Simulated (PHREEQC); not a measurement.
PHREEQC input (ion-association model, phreeqc.dat):

```
SOLUTION 1
  temp 25
  units mmol/kgw
  pH 7 charge
  Cl 25
  Na 25
END
USE solution 1
INCREMENTAL_REACTIONS true
KINETICS 1
  Quartz
    -formula SiO2
    -m0 0.16
    -parms 15 35
  -steps 1000 580 930 1470 2330 3690 5800 9300 14700 23300 36900 58000 93000 147000 233000 369000
  -cvode true
EQUILIBRIUM_PHASES 1
  O2(g) -0.68 10
SELECTED_OUTPUT 1
  -reset false
  -pH true
  -pe true
  -ionic_strength true
  -water true
  -kinetic_reactants Quartz
  -totals Cl Na Si
  -molalities H+ Na+ H4SiO4 Cl- OH- O2 NaOH H3SiO4- H2SiO4-2
  -saturation_indices Quartz Halite
PRINT
  -reset false
END
```

Selected output (columns that matter, 16 of 16 rows; time (s) added in front):

```
time (s)	pH	Si	m_H+	m_H4SiO4	m_OH-	si_Quartz	dk_Quartz
1000	6.9909	1.7069e-09	1.1589e-07	1.704e-09	1.1589e-07	-4.7849	-1.7069e-09
1580	6.9909	2.6969e-09	1.1589e-07	2.6923e-09	1.1588e-07	-4.5862	-9.8999e-10
2510	6.9909	4.2843e-09	1.1589e-07	4.277e-09	1.1588e-07	-4.3852	-1.5874e-09
3980	6.9909	6.7933e-09	1.1589e-07	6.7818e-09	1.1588e-07	-4.185	-2.509e-09
6310	6.9909	1.077e-08	1.159e-07	1.0752e-08	1.1588e-07	-3.9849	-3.9767e-09
10000	6.9909	1.7067e-08	1.159e-07	1.7039e-08	1.1587e-07	-3.7849	-6.2974e-09
15800	6.9908	2.6965e-08	1.1591e-07	2.6919e-08	1.1586e-07	-3.5863	-9.8974e-09
25100	6.9908	4.2832e-08	1.1592e-07	4.276e-08	1.1585e-07	-3.3853	-1.5867e-08
39800	6.9907	6.7906e-08	1.1594e-07	6.7791e-08	1.1583e-07	-3.1852	-2.5074e-08
63100	6.9906	1.0763e-07	1.1598e-07	1.0745e-07	1.158e-07	-2.9851	-3.9727e-08
100000	6.9904	1.7051e-07	1.1603e-07	1.7022e-07	1.1574e-07	-2.7853	-6.2873e-08
158000	6.9901	2.6923e-07	1.1611e-07	2.6877e-07	1.1566e-07	-2.587	-9.8723e-08
251000	6.9896	4.2731e-07	1.1625e-07	4.2659e-07	1.1553e-07	-2.3863	-1.5808e-07
398000	6.9888	6.7667e-07	1.1646e-07	6.7553e-07	1.1532e-07	-2.1867	-2.4936e-07
631000	6.9875	1.0707e-06	1.1679e-07	1.0689e-06	1.1499e-07	-1.9874	-3.9401e-07
1e+06	6.9856	1.6917e-06	1.1731e-07	1.6888e-06	1.1448e-07	-1.7888	-6.2098e-07
```
